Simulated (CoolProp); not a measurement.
A single-stage vapour-compression cycle with the fluid: evaporating at 286.15 K (dew point), condensing at 323.15 K (bubble point), superheat 5 K, subcooling 8 K, compressor efficiency 0.8, no pressure losses. The same conditions are run with several fluids, on thermodynamics alone (safety and materials aside).

Model: reference Helmholtz-energy equation of state of each fluid (1-butene: Lemmon 2005; cis-2-butene: Lemmon 2005; R1132(E): Akasaka 2024; R141b: Lemmon 2006; isohexane: Lemmon 2006; CH2F2 (R32): Tillner-Roth 1997), in CoolProp.

```json
[
 {"fluid": "1-butene", "cooling COP": "5.62", "pressure ratio": "2.93", "discharge temperature (K)": "333.5", "refrigerating effect (kJ/kg)": "314", "volumetric capacity (kJ/m³)": "1570"},
 {"fluid": "cis-2-butene", "cooling COP": "5.69", "pressure ratio": "3.13", "discharge temperature (K)": "?", "refrigerating effect (kJ/kg)": "347", "volumetric capacity (kJ/m³)": "1200"},
 {"fluid": "R1132(E)", "cooling COP": "4.98", "pressure ratio": "2.51", "discharge temperature (K)": "346.9", "refrigerating effect (kJ/kg)": "184", "volumetric capacity (kJ/m³)": "7050"},
 {"fluid": "R141b", "cooling COP": "5.78", "pressure ratio": "3.71", "discharge temperature (K)": "339.0", "refrigerating effect (kJ/kg)": "202", "volumetric capacity (kJ/m³)": "491"},
 {"fluid": "isohexane", "cooling COP": "5.70", "pressure ratio": "4.31", "discharge temperature (K)": "323.7", "refrigerating effect (kJ/kg)": "298", "volumetric capacity (kJ/m³)": "180"},
 {"fluid": "CH2F2 (R32)", "cooling COP": "5.03", "pressure ratio": "?", "discharge temperature (K)": "?", "refrigerating effect (kJ/kg)": "?", "volumetric capacity (kJ/m³)": "7800"}
]
```

### Question
Some entries are withheld; supply them.

### Answer

- cis-2-butene, discharge temperature (K): 337.4
- CH2F2 (R32), pressure ratio: 2.60
- CH2F2 (R32), discharge temperature (K): 361.8
- CH2F2 (R32), refrigerating effect (kJ/kg): 244
